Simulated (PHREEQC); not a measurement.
PHREEQC input (ion-association model, wateq4f.dat):

```
SOLUTION 1
  temp 80
  units mol/kgw
  pH 7 charge
  B 0.118
  F 0.472
  Cu(2) 0.059
  S(6) 0.061
  Na 0.122
END
```

Output (species under 1e-10 mol/kgw left out):

```
Initial solution 1.

-----------------------------Solution composition------------------------------

	Elements           Molality       Moles

	B                 1.180e-01   1.180e-01
	Cu(2)             5.900e-02   5.900e-02
	F                 4.720e-01   4.720e-01
	Na                1.220e-01   1.220e-01
	S(6)              6.100e-02   6.100e-02

----------------------------Description of solution----------------------------

                                       pH  =   2.999      Charge balance
                                       pe  =   4.000
                        Activity of water  =   0.994
                 Ionic strength (mol/kgw)  =   2.647e-01
                       Mass of water (kg)  =   1.000e+00
                 Total alkalinity (eq/kg)  =  -3.540e-01
                       Temperature (°C)  =  80.00
                  Electrical balance (eq)  =  -1.507e-10
 Percent error, 100*(Cat-|An|)/(Cat+|An|)  =  -0.00
                               Iterations  =   9
                                  Total H  = 1.110567e+02
                                  Total O  = 5.577235e+01

----------------------------Distribution of species----------------------------

                                               Log       Log       Log    mole V
   Species          Molality    Activity  Molality  Activity     Gamma  cm³/mol

   H+              1.304e-03   1.002e-03    -2.885    -2.999    -0.115      0.00
   OH-             3.691e-10   2.424e-10    -9.433    -9.616    -0.183     (0)
   H2O             5.551e+01   9.939e-01     1.744    -0.003     0.000     18.54
B             1.180e-01
   BF4-            1.046e-01   6.527e-02    -0.980    -1.185    -0.205     (0)
   BF3OH-          7.081e-03   4.419e-03    -2.150    -2.355    -0.205     (0)
   BF2(OH)2-       3.919e-03   2.445e-03    -2.407    -2.612    -0.205     (0)
   H3BO3           2.393e-03   2.543e-03    -2.621    -2.595     0.026     (0)
   BF(OH)3-        1.009e-05   6.294e-06    -4.996    -5.201    -0.205     (0)
   H2BO3-          5.462e-09   3.408e-09    -8.263    -8.467    -0.205     (0)
Cu(2)         5.900e-02
   Cu+2            3.802e-02   1.012e-02    -1.420    -1.995    -0.575     (0)
   CuSO4           1.945e-02   2.068e-02    -1.711    -1.684     0.026     (0)
   CuF+            1.517e-03   1.077e-03    -2.819    -2.968    -0.149     (0)
   Cu2(OH)2+2      1.742e-06   4.428e-07    -5.759    -6.354    -0.595     (0)
   CuOH+           1.495e-07   1.003e-07    -6.825    -6.999    -0.173     (0)
   Cu(OH)2         1.957e-10   2.080e-10    -9.708    -9.682     0.026     (0)
F             4.720e-01
   BF4-            1.046e-01   6.527e-02    -0.980    -1.185    -0.205     (0)
   HF              1.600e-02   1.701e-02    -1.796    -1.769     0.026     (0)
   BF3OH-          7.081e-03   4.419e-03    -2.150    -2.355    -0.205     (0)
   F-              5.822e-03   3.823e-03    -2.235    -2.418    -0.183     (0)
   BF2(OH)2-       3.919e-03   2.445e-03    -2.407    -2.612    -0.205     (0)
   CuF+            1.517e-03   1.077e-03    -2.819    -2.968    -0.149     (0)
   HF2-            4.243e-04   2.787e-04    -3.372    -3.555    -0.183     (0)
   NaF             1.689e-04   1.795e-04    -3.772    -3.746     0.026     (0)
   H2F2            8.091e-05   8.600e-05    -4.092    -4.066     0.026     (0)
   BF(OH)3-        1.009e-05   6.294e-06    -4.996    -5.201    -0.205     (0)
Na            1.220e-01
   Na+             1.162e-01   8.160e-02    -0.935    -1.088    -0.153     (0)
   NaSO4-          5.653e-03   3.988e-03    -2.248    -2.399    -0.152     (0)
   NaF             1.689e-04   1.795e-04    -3.772    -3.746     0.026     (0)
S(6)          6.100e-02
   SO4-2           3.165e-02   7.265e-03    -1.500    -2.139    -0.639     (0)
   CuSO4           1.945e-02   2.068e-02    -1.711    -1.684     0.026     (0)
   NaSO4-          5.653e-03   3.988e-03    -2.248    -2.399    -0.152     (0)
   HSO4-           4.239e-03   2.900e-03    -2.373    -2.538    -0.165     (0)

------------------------------Saturation indices-------------------------------

  Phase               SI** log IAP   log K(353 K,   1 atm)

  Antlerite        -4.43      3.86    8.29  Cu3(OH)4SO4
  Brochantite      -7.48      7.86   15.34  Cu4(OH)6SO4
  Chalcanthite     -1.67     -4.15   -2.48  CuSO4:5H2O
  Cu(OH)2          -2.90      4.00    6.90  Cu(OH)2
  CuF2             -4.69     -6.83   -2.14  CuF2
  CuF2:2H2O        -1.87     -6.84   -4.97  CuF2:2H2O
  CuOCuSO4         -7.60     -0.13    7.47  CuO:CuSO4
  CuSO4            -5.07     -4.13    0.94  CuSO4
  H2(g)           -14.00    -17.35   -3.35  H2
  H2O(g)           -0.31     -0.00    0.31  H2O
  Langite          -4.41      7.86   12.27  Cu4(OH)6SO4:H2O
  Mirabilite       -5.40     -4.34    1.05  Na2SO4:10H2O
  O2(g)           -39.60    -42.70   -3.11  O2
  Tenorite         -1.88      4.00    5.88  CuO
  Thenardite       -4.07     -4.32   -0.24  Na2SO4

**For a gas, SI = log10(fugacity). Fugacity = pressure * phi / 1 atm.
  For ideal gases, phi = 1.
```

This is a speciation only: nothing precipitates in the calculation. Constants without temperature data keep their 25 °C values here. Real BF4- forms and hydrolyses slowly; the run takes it at equilibrium. Rows of some solids may be left out of the saturation table. The pe isn't typed and stays at its default of 4, so the indices of metals, sulfur and redox gases mean little. Solids whose constants lack an enthalpy keep their 25 °C log K in the table.
